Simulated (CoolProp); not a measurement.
The fluid at 466.09 K and 0.046 MPa is throttled through a valve to 0.00136 MPa with no heat exchange. The same conditions are run with several fluids, on thermodynamics alone (safety and materials aside).

The numbers come from the reference Helmholtz-energy equation of state of each fluid (decamethyltetrasiloxane (MD2M): Thol 2017; chloromethane (R40): Thol 2014; CHF3 (R23): Penoncello 2003; dry air: Lemmon 2000; methane: Setzmann 1991) in CoolProp. Blends and air are pseudo-pure fits.

Q: Rank decamethyltetrasiloxane (MD2M), chloromethane (R40), CHF3 (R23), dry air, methane by temperature change (K), highest first.

A: dry air (-0.0), methane (-0.1), CHF3 (R23) (-0.2), chloromethane (R40) (-0.4), decamethyltetrasiloxane (MD2M) (-0.7)

```tsv
fluid	final density (kg/m³)
decamethyltetrasiloxane (MD2M)	0.109
chloromethane (R40)	0.0177
CHF3 (R23)	0.0246
dry air	0.0102
methane	0.00563
```
